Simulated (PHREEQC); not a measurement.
Predominance of Ca at 25 °C: total Ca 2e-05 mol/kgw, S(6) 0.0014, in an inert sodium salt; pH is set by adding NaOH or an inert acid, and the ionic strength runs from 0.0067 to 0.32 mol/kgw over the map. No CO2 enters from the air. The second axis is log10 of total P in mol/kgw; Ca is present as Ca, under 0.21 atm of O2. Solids allowed: Gypsum, Portlandite, Hydroxyapatite. Others were left out.  Each point names the form that holds most of the Ca.

Model: ion-association model, wateq4f.dat, run in PHREEQC.

```
log total P | pH from 1 to 9 in steps of 0.67
  -1.2 | a  a  a  a  a  a  a  a  a  c  c  b  b
 -1.53 | a  a  a  a  a  a  a  a  a  c  c  b  b
 -1.87 | a  a  a  a  a  a  a  a  a  a  c  b  b
  -2.2 | a  a  a  a  a  a  a  a  a  a  a  b  b
 -2.53 | a  a  a  a  a  a  a  a  a  a  a  b  b
 -2.87 | a  a  a  a  a  a  a  a  a  a  a  b  b
  -3.2 | a  a  a  a  a  a  a  a  a  a  a  b  b
 -3.53 | a  a  a  a  a  a  a  a  a  a  a  a  b
 -3.87 | a  a  a  a  a  a  a  a  a  a  a  a  b
  -4.2 | a  a  a  a  a  a  a  a  a  a  a  a  b
 -4.53 | a  a  a  a  a  a  a  a  a  a  a  a  a
 -4.87 | a  a  a  a  a  a  a  a  a  a  a  a  a
  -5.2 | a  a  a  a  a  a  a  a  a  a  a  a  a
```

Key: a = Ca+2, b = Hydroxyapatite (solid), c = CaHPO4 (aq).

Phases and species missing from the database can't appear, and slow reactions may keep a real system off this map. H3PO4, which wateq4f.dat lacks, is added to it with the constant of phreeqc.dat.
